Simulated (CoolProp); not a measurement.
Diethyl ether at 439.53 K and 3.44 MPa is throttled through a valve to 1.83 MPa with no heat exchange. Each further row changes one setting.

The numbers come from the reference Helmholtz-energy equation of state, Thol 2014 in CoolProp.

| case | temperature change (K) | final phase | final density (kg/m³) |
|---|---|---|---|
| as stated | [?] | two-phase, vapour fraction 0.205 | 196 |
| outlet pressure 0.549 MPa | -73.9 | two-phase, vapour fraction 0.699 | 22.1 |
| outlet pressure 2.38 MPa | -1.2 | [?] | [?] |

Fill in the missing entries.


- as stated, temperature change (K): -14.9
- outlet pressure 2.38 MPa, final phase: liquid
- outlet pressure 2.38 MPa, final density (kg/m³): 481
